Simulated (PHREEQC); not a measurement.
PHREEQC input (ion-association model, phreeqc.dat):

```
SOLUTION 1
  temp 25
  units mol/kgw
  pH 7 charge
  N(5) 0.122
  Cu(2) 0.061
  Cl 0.00081
  Fe(3) 0.00027
  Br 0.007
END
```

Output (species under 1e-10 mol/kgw left out):

```
Initial solution 1.

-----------------------------Solution composition------------------------------

	Elements           Molality       Moles

	Br                7.000e-03   7.000e-03
	Cl                8.100e-04   8.100e-04
	Cu(2)             6.100e-02   6.100e-02
	Fe(3)             2.700e-04   2.700e-04
	N(5)              1.220e-01   1.220e-01

----------------------------Description of solution----------------------------

                                       pH  =   2.246      Charge balance
                                       pe  =   4.000
    Specific Conductance (µS/cm,  25°C)  = 13526
                        Density (g/cm³)  =   1.00679
                               Volume (L)  =   1.00523
                        Activity of water  =   0.997
                 Ionic strength (mol/kgw)  =   1.914e-01
                       Mass of water (kg)  =   1.000e+00
                 Total alkalinity (eq/kg)  =  -7.540e-03
                       Temperature (°C)  =  25.00
                  Electrical balance (eq)  =   3.859e-17
 Percent error, 100*(Cat-|An|)/(Cat+|An|)  =   0.00
                               Iterations  =  13
                                  Total H  = 1.110196e+02
                                  Total O  = 5.587231e+01

----------------------------Distribution of species----------------------------

                                               Log       Log       Log    mole V
   Species          Molality    Activity  Molality  Activity     Gamma  cm³/mol

   H+              7.096e-03   5.672e-03    -2.149    -2.246    -0.097      0.00
   H2O             5.551e+01   9.966e-01     1.744    -0.001     0.000     18.07
Br            7.000e-03
   Br-             7.000e-03   4.889e-03    -2.155    -2.311    -0.156     24.92
Cl            8.100e-04
   Cl-             7.671e-04   5.514e-04    -3.115    -3.259    -0.143     18.45
   CuCl+           4.159e-05   3.001e-05    -4.381    -4.523    -0.142      1.12
   FeCl+2          1.285e-06   3.886e-07    -5.891    -6.411    -0.519     (0)
   CuCl2           8.504e-09   8.887e-09    -8.070    -8.051     0.019     31.02
   FeCl2+          1.291e-09   9.571e-10    -8.889    -9.019    -0.130     (0)
Cu(2)         6.100e-02
   Cu+2            6.096e-02   2.022e-02    -1.215    -1.694    -0.479    -25.77
   CuCl+           4.159e-05   3.001e-05    -4.381    -4.523    -0.142      1.12
   CuOH+           4.924e-08   3.553e-08    -7.308    -7.449    -0.142     (0)
   CuCl2           8.504e-09   8.887e-09    -8.070    -8.051     0.019     31.02
   Cu2(OH)2+2      1.762e-09   5.525e-10    -8.754    -9.258    -0.504     (0)
Fe(3)         2.700e-04
   Fe+3            1.752e-04   2.333e-05    -3.756    -4.632    -0.876     (0)
   FeOH+2          8.752e-05   2.647e-05    -4.058    -4.577    -0.519     (0)
   Fe(OH)2+        2.057e-06   1.540e-06    -5.687    -5.812    -0.126     (0)
   Fe2(OH)2+4      1.952e-06   1.886e-08    -5.710    -7.724    -2.015     (0)
   FeCl+2          1.285e-06   3.886e-07    -5.891    -6.411    -0.519     (0)
   Fe3(OH)4+5      8.541e-09   6.071e-12    -8.068   -11.217    -3.148     (0)
   FeCl2+          1.291e-09   9.571e-10    -8.889    -9.019    -0.130     (0)
N(5)          1.220e-01
   NO3-            1.220e-01   8.520e-02    -0.914    -1.070    -0.156     29.89

------------------------------Saturation indices-------------------------------

  Phase               SI** log IAP   log K(298 K,   1 atm)

  Fe(OH)3(a)       -2.79      2.10    4.89  Fe(OH)3
  Goethite          3.10      2.10   -1.00  FeOOH
  H2(g)           -12.54    -15.64   -3.10  H2
  H2O(g)           -1.50     -0.00    1.50  H2O
  Hematite          8.22      4.21   -4.01  Fe2O3
  O2(g)           -58.21    -61.10   -2.89  O2

**For a gas, SI = log10(fugacity). Fugacity = pressure * phi / 1 atm.
  For ideal gases, phi = 1.
```

No solid was allowed to form. Examples of supersaturated solids here: Hematite (slow to form), Goethite (slow to form). Others may be too. Complexes and solids missing from the database can't appear. Rows of some solids may be left out of the saturation table. The pe isn't typed and stays at its default of 4, so the indices of metals, sulfur and redox gases mean little.
